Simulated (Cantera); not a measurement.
Predominance diagram of Ti at 352 °C against the partial pressures of N2 and Cl2 (log10, bar). Cantera with NASA thermochemical tables; ideal gases at 1 bar, condensed phases pure. Candidates: Ti(α), TiCl2(s), TiCl3(s), TiCl4(l), TiN(s). Only these pure phases compete in this equilibrium. TiN: taken at fixed stoichiometry. Not in the tables: Ti2N.

Task: Which phase is stable at these pairs, and which metal-bearing vapour leads over it? (-12.3, -17.5); (-30.8, -20.4); (-30.8, -32.1); (-4.1, -20.4); (-2.1, -29.2); (-18.5, -26.2); (0, -20.4)

Result: 
| log p(N2) | log p(Cl2) | phase | chief vapour | log p (bar) |
|---|---|---|---|---|
| -12.3 | -17.5 | TiCl3(s) | TiCl4 | -0.1 |
| -30.8 | -20.4 | TiCl3(s) | TiCl4 | -1.5 |
| -30.8 | -32.1 | TiN(s) | TiCl3 | -13.4 |
| -4.1 | -20.4 | TiN(s) | TiCl4 | -4.5 |
| -2.1 | -29.2 | TiN(s) | TiCl4 | -23.1 |
| -18.5 | -26.2 | TiN(s) | TiCl4 | -8.9 |
| 0 | -20.4 | TiN(s) | TiCl4 | -6.6 |
